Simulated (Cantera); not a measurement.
Input: 1 mol SiC, 0.2 mol CO2, 1.5 mol N2, equilibrated at 1100 K and 0.698 Torr.

Equilibrium computed with Cantera from the NASA thermochemical tables; the gas is ideal and each condensed phase is pure. Candidate condensed phases: C, Si, SiC, SiO2, Si2N2O, Si3N4; 34 gas species. N2 is the only nitrogen source here; it is nearly inert below about 1500 K, so the nitride shown seldom forms there in practice. Mutual solubility and eutectic melting of coexisting phases are not modelled. Rates play no part.

Base state: N2 1.000 (mole fractions); condensed: C(graphite) + Si2N2O(s) + Si3N4(s).

Q: What changes in the equilibrium state with this change: CO2 from 0.2 to 3.3 mol?

A: 
| species | before | after |
|---|---|---|
| CO | 6.43e-7 | 0.690 |
| N2 | 1.000 | 0.259 |
| CO2 | <1e-9 | 0.0517 |
| C(graphite), mol | 1.20 | 0 |
| Si2N2O(s), mol | 0.400 | 0 |
| Si3N4(s), mol | 0.0667 | 0 |
| SiO2(β-quartz), mol | 0 | 1.00 |
